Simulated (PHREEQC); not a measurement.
0.022 g of hydrous ferric oxide (600 m²/g; 0.2 weak and 0.005 strong sites per Fe, Dzombak-Morel constants, diffuse double layer) in 1 kg of water with 0.01 mol/kgw of an inert sodium salt and 5.8e-07 mol MgCl2 and 1.9e-06 mol PbCl2, at 25 °C; the pH is set by adding NaOH or the inert anion's acid. O2 is buffered at 0.21 atm. No CO2 enters from the air. Precipitation was switched off in this run.

Base run: PHREEQC, ion-association model, wateq4f.dat. Each further column changes one thing. The table gives Pb sorbed (%).

```tsv
pH	base	no electrostatic term (-no_edl)	background salt from 0.01 to 0.001 mol/kgw	oxide from 0.022 to 0.11 g/kgw
4	8.7	…	6.9	…
5	53.4	…	…	95.6
6.5	93.7	98.8	…	100.0
7.5	99.9	100.0	99.9	100.0
8.5	100.0	100.0	100.0	100.0
9.5	100.0	99.9	100.0	100.0
11	100.0	…	100.0	100.0
12	99.2	8.2	99.6	100.0
```

**Question.** Some entries are withheld; supply them.

**Answer.** 
- 4, no electrostatic term (-no_edl): 13.0
- 4, oxide from 0.022 to 0.11 g/kgw: 33.1
- 5, no electrostatic term (-no_edl): 61.0
- 5, background salt from 0.01 to 0.001 mol/kgw: 51.0
- 6.5, background salt from 0.01 to 0.001 mol/kgw: 93.8
- 11, no electrostatic term (-no_edl): 74.6

 In at least one series the solution becomes supersaturated in solids that the run did not let form, among them Brucite.
